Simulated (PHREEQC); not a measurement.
Dissolve 0.21 mol/kgw CuCl2 and 3.8e-05 mol/kgw H2SO4 at 25 °C. Closed to the air; pH follows from the charge balance.

Computed with PHREEQC (ion-association model, wateq4f.dat).

Q: Give the saturation index SI = log(IAP/K) of Tenorite (CuO), Antlerite (Cu3(OH)4SO4), before anything precipitates. Which could form?

A: Tenorite -1.01; Antlerite -1.99. All of them are undersaturated. (pH 4.00.)

A positive SI says that a solid can form, not how fast.
